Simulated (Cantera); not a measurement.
## Reactions in the system H-N-O-Zr

Standard-state values (1 bar) from the NASA 1993 polynomials, evaluated with Cantera. Values are per mole of reaction as written; species without (g) are pure solids or liquids, kept so even where they would boil at 1 bar.

NO2(g) + 3 H(g) + Zr ⇌ NH3(g) + ZrO2(g)

| T (K) | ΔH° (kJ) | ΔS° (J/K) | ΔG° (kJ) | log10 K | condensed phases |
|---|---|---|---|---|---|
| 300 | -1020.4 | -156.9 | -973.3 | 169.47 | Zr(α) |
| 700 | -1036.0 | -190.5 | -902.7 | 67.36 | Zr(α) |
| 900 | -1043.1 | -199.4 | -863.7 | 50.12 | Zr(α) |
| 1100 | -1049.9 | -206.2 | -823.1 | 39.08 | Zr(α) |
| 1300 | -1059.7 | -214.6 | -780.7 | 31.37 | Zr(β) |
| 1500 | -1064.9 | -218.3 | -737.4 | 25.68 | Zr(β) |
| 1700 | -1069.9 | -221.4 | -693.5 | 21.31 | Zr(β) |
